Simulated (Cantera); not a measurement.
Cantera with NASA thermochemical tables; ideal gases at 1 bar, condensed phases pure. Values are per mole of reaction as written; species without (g) are pure solids or liquids, kept so even where they would boil at 1 bar.

### Question
Between 400 and 575 K, where is each reaction favourable under standard conditions?
- 3 OH(g) + 2 CrN ⇌ 2 N(g) + Cr2O3 + 3 H(g)

### Answer
- 3 OH(g) + 2 CrN ⇌ 2 N(g) + Cr2O3 + 3 H(g): ΔG° is 538 kJ at 400 K and 517 kJ at 575 K; it stays positive (K < 1). ΔH° is 590 kJ and ΔS° 126 J/K at 575 K.
